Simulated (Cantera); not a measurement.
# Formation from one mole of O2

Source: NASA polynomial tables (part measured, part estimated), evaluated in Cantera. Values are per mole of reaction as written; species without (g) are pure solids or liquids, kept so even where they would boil at 1 bar. The tables hold silica as quartz up to 1696 K and as liquid above; real silica melts near 1996 K as cristobalite.

Ti + O2(g) → TiO2

```tsv
T (K)	ΔH° (kJ)	ΔS° (J/K)	ΔG° (kJ)	log10 K	condensed phases
2000	-952.0	-183.3	-585.4	15.29	Ti(l), TiO2(rutile)
2200	-884.8	-151.7	-550.9	13.08	Ti(l), TiO2(l)
2400	-881.8	-150.4	-520.7	11.33	Ti(l), TiO2(l)
2600	-878.8	-149.3	-490.7	9.86	Ti(l), TiO2(l)
2800	-876.0	-148.2	-461.0	8.60	Ti(l), TiO2(l)
3000	-873.2	-147.3	-431.4	7.51	Ti(l), TiO2(l)
```

1.333 Cr + O2(g) → 0.6667 Cr2O3

| T (K) | ΔH° (kJ) | ΔS° (J/K) | ΔG° (kJ) | log10 K | condensed phases |
|---|---|---|---|---|---|
| 2000 | -752.5 | -170.7 | -411.0 | 10.73 | Cr(s), Cr2O3(s) |
| 2200 | -781.9 | -184.6 | -375.8 | 8.92 | Cr(l), Cr2O3(s) |
| 2400 | -781.3 | -184.3 | -339.0 | 7.38 | Cr(l), Cr2O3(s) |
| 2600 | -780.6 | -184.0 | -302.1 | 6.07 | Cr(l), Cr2O3(s) |
| 2800 | -691.6 | -149.9 | -272.0 | 5.07 | Cr(l), Cr2O3(l) |
| 3000 | -689.1 | -149.0 | -242.1 | 4.21 | Cr(l), Cr2O3(l) |

0.8 Ta + O2(g) → 0.4 Ta2O5

```json
[
 {"T (K)": "2000", "ΔH° (kJ)": "-793.3", "ΔS° (J/K)": "-156.3", "ΔG° (kJ)": "-480.7", "log10 K": "12.55", "condensed phases": "Ta(s), Ta2O5(s)"},
 {"T (K)": "2200", "ΔH° (kJ)": "-739.5", "ΔS° (J/K)": "-130.2", "ΔG° (kJ)": "-453.0", "log10 K": "10.76", "condensed phases": "Ta(s), Ta2O5(l)"},
 {"T (K)": "2400", "ΔH° (kJ)": "-733.1", "ΔS° (J/K)": "-127.4", "ΔG° (kJ)": "-427.2", "log10 K": "9.30", "condensed phases": "Ta(s), Ta2O5(l)"},
 {"T (K)": "2600", "ΔH° (kJ)": "-726.9", "ΔS° (J/K)": "-125.0", "ΔG° (kJ)": "-402.0", "log10 K": "8.08", "condensed phases": "Ta(s), Ta2O5(l)"},
 {"T (K)": "2800", "ΔH° (kJ)": "-721.1", "ΔS° (J/K)": "-122.8", "ΔG° (kJ)": "-377.2", "log10 K": "7.04", "condensed phases": "Ta(s), Ta2O5(l)"},
 {"T (K)": "3000", "ΔH° (kJ)": "-715.8", "ΔS° (J/K)": "-121.0", "ΔG° (kJ)": "-352.9", "log10 K": "6.14", "condensed phases": "Ta(s), Ta2O5(l)"}
]
```

1.333 V + O2(g) → 0.6667 V2O3

```tsv
T (K)	ΔH° (kJ)	ΔS° (J/K)	ΔG° (kJ)	log10 K	condensed phases
2000	-782.8	-147.6	-487.5	12.73	V(s), V2O3(s)
2200	-809.2	-159.6	-458.0	10.87	V(l), V2O3(s)
2400	-728.2	-125.0	-428.3	9.32	V(l), V2O3(l)
2600	-727.4	-124.6	-403.3	8.10	V(l), V2O3(l)
2800	-726.6	-124.4	-378.4	7.06	V(l), V2O3(l)
3000	-726.0	-124.1	-353.6	6.16	V(l), V2O3(l)
```
